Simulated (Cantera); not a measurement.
Adiabatic ignition

An adiabatic, constant-volume homogeneous reactor starts with 13.9 % C₂H₄, 18.1 % O₂, 68.1 % N₂, equivalence ratio 2.3, at 1500 K and 9.87 atm.

Detailed kinetics in Cantera: GRI-Mech 3.0 (53 species, 325 reactions). GRI-Mech 3.0 was tuned for natural gas; its chemistry of ethylene as a main component is partial and can be far from experiment. Above 3000 K some thermodynamic fits are extrapolated.

```tsv
t (s)	T (K)	P (bar)	x C₂H₄	x O₂	x NO	x NO₂	x CH₂CO	x CH₂O	x N₂O
4.00e-6	1520	10.2	0.134	0.175	1.63e-10	2.63e-12	0.00170	0.00108	2.53e-9
1.10e-5	3064	25.5	4.69e-9	1.29e-5	0.000993	2.21e-8	6.74e-8	4.21e-7	3.78e-7
3.01e-5	3063	25.5	<1e-12	1.42e-5	0.000626	1.43e-8	6.64e-11	3.51e-7	1.28e-7
8.26e-5	3065	25.5	<1e-12	1.45e-5	0.000378	8.75e-9	5.92e-11	3.51e-7	8.78e-8
0.000227	3065	25.5	<1e-12	1.45e-5	0.000358	8.28e-9	5.88e-11	3.51e-7	8.54e-8
0.000622	3065	25.5	<1e-12	1.45e-5	0.000358	8.28e-9	5.88e-11	3.51e-7	8.54e-8
0.00171	3065	25.5	<1e-12	1.45e-5	0.000358	8.28e-9	5.88e-11	3.51e-7	8.54e-8
0.00469	3065	25.5	<1e-12	1.45e-5	0.000358	8.28e-9	5.88e-11	3.51e-7	8.54e-8
0.0129	3065	25.5	<1e-12	1.45e-5	0.000358	8.28e-9	5.88e-11	3.51e-7	8.54e-8
0.0353	3065	25.5	<1e-12	1.45e-5	0.000358	8.28e-9	5.88e-11	3.51e-7	8.54e-8
0.0968	3065	25.5	<1e-12	1.45e-5	0.000358	8.28e-9	5.88e-11	3.51e-7	8.54e-8
0.266	3065	25.5	<1e-12	1.45e-5	0.000358	8.28e-9	5.88e-11	3.51e-7	8.54e-8
0.729	3065	25.5	<1e-12	1.45e-5	0.000358	8.28e-9	5.88e-11	3.51e-7	8.54e-8
2.00	3065	25.5	<1e-12	1.45e-5	0.000358	8.28e-9	5.88e-11	3.51e-7	8.54e-8
```
x: mole fraction; the columns are a selection and need not sum to one.

The time of steepest temperature rise is 4.91 µs and the temperature at 2.00 s is 3065 K. The equilibrium temperature comes out as 3065 K and the x(C₂H₄) at 2.00 s comes out as <1e-12 (gas-phase equilibrium <1e-12). The x(O₂) at 2.00 s is 1.45e-5 (gas-phase equilibrium 1.45e-5) and the x(NO) at 2.00 s is 0.000358 (gas-phase equilibrium 0.000358).
